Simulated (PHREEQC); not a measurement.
PHREEQC input (ion-association model, phreeqc.dat):

```
SOLUTION 1
  temp 25
  units mol/kgw
  pH 7 charge
  Cl 0.0077
  S(6) 0.1654
  Cu(2) 0.0054
  Na 0.32
END
```

Output (species under 1e-08 mol/kgw left out):

```
Initial solution 1.

-----------------------------Solution composition------------------------------

	Elements           Molality       Moles

	Cl                7.700e-03   7.700e-03
	Cu(2)             5.400e-03   5.400e-03
	Na                3.200e-01   3.200e-01
	S(6)              1.654e-01   1.654e-01

----------------------------Description of solution----------------------------

                                       pH  =   2.795      Charge balance
                                       pe  =   4.000
    Specific Conductance (µS/cm,  25°C)  = 22370
                        Density (g/cm³)  =   1.01791
                               Volume (L)  =   1.00585
                        Activity of water  =   0.992
                 Ionic strength (mol/kgw)  =   4.095e-01
                       Mass of water (kg)  =   1.000e+00
                 Total alkalinity (eq/kg)  =  -7.700e-03
                       Temperature (°C)  =  25.00
                  Electrical balance (eq)  =  -2.887e-15
 Percent error, 100*(Cat-|An|)/(Cat+|An|)  =  -0.00
                               Iterations  =   7
                                  Total H  = 1.110201e+02
                                  Total O  = 5.616782e+01

----------------------------Distribution of species----------------------------

                                               Log       Log       Log    mole V
   Species          Molality    Activity  Molality  Activity     Gamma  cm³/mol

   H+              2.078e-03   1.602e-03    -2.682    -2.795    -0.113      0.00
   H2O             5.551e+01   9.922e-01     1.744    -0.003     0.000     18.07
Cl            7.700e-03
   Cl-             7.687e-03   5.100e-03    -2.114    -2.292    -0.178     18.63
   CuCl+           1.282e-05   8.522e-06    -4.892    -5.069    -0.177      1.49
   CuCl2           2.124e-08   2.334e-08    -7.673    -7.632     0.041     31.02
Cu(2)         5.400e-03
   CuSO4           3.041e-03   3.342e-03    -2.517    -2.476     0.041     13.09
   Cu+2            2.346e-03   6.208e-04    -2.630    -3.207    -0.577    -25.52
   CuCl+           1.282e-05   8.522e-06    -4.892    -5.069    -0.177      1.49
   CuCl2           2.124e-08   2.334e-08    -7.673    -7.632     0.041     31.02
Na            3.200e-01
   Na+             2.818e-01   2.032e-01    -0.550    -0.692    -0.142     -0.71
   NaSO4-          3.817e-02   2.685e-02    -1.418    -1.571    -0.153     19.42
S(6)          1.654e-01
   SO4-2           1.186e-01   2.637e-02    -0.926    -1.579    -0.653     16.81
   NaSO4-          3.817e-02   2.685e-02    -1.418    -1.571    -0.153     19.42
   HSO4-           5.622e-03   4.107e-03    -2.250    -2.386    -0.136     40.82
   CuSO4           3.041e-03   3.342e-03    -2.517    -2.476     0.041     13.09

------------------------------Saturation indices-------------------------------

  Phase               SI** log IAP   log K(298 K,   1 atm)

  H2(g)           -13.64    -16.74   -3.10  H2
  H2O(g)           -1.51     -0.00    1.50  H2O
  Halite           -4.55     -2.98    1.57  NaCl
  O2(g)           -56.01    -58.91   -2.89  O2

**For a gas, SI = log10(fugacity). Fugacity = pressure * phi / 1 atm.
  For ideal gases, phi = 1.
```

Precipitation was switched off in this run. Rows of some solids may be left out of the saturation table. The pe isn't typed and stays at its default of 4, so the indices of metals, sulfur and redox gases mean little.
